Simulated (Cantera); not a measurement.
Charge: 1 mol TiCl₄, 12 mol NH₃, held at 2123.15 K and 750 Torr.

Equilibrium computed with Cantera from the NASA thermochemical tables; the gas is ideal and each condensed phase is pure. Candidate condensed phases: NH₄Cl, Ti, TiCl₂, TiCl₃, TiCl₄, TiN; 17 gas species. The tables' values for TiCl₂ are old estimates; treat these amounts as uncertain. TiN: taken at fixed stoichiometry. The numbers say what is thermodynamically allowed, not how fast it happens.

Q: What is the equilibrium state?

A: 
```json
{
 "x(H₂)": "0.630",
 "x(N₂)": "0.217",
 "x(HCl)": "0.147",
 "x(H)": "0.00285",
 "x(TiCl₃)": "0.00236",
 "x(TiCl₂)": "0.000911",
 "x(Cl)": "0.000488",
 "x(TiCl₄)": "7.37e-5",
 "x(TiCl)": "8.92e-6",
 "n(TiN(s))": "0.914 mol",
 "gas_amount": "25.55 mol",
 "log10 activity of Ti(l) (absent)": "-3.03",
 "log10 activity of TiCl₄(l) (absent)": "-5.85"
}
```
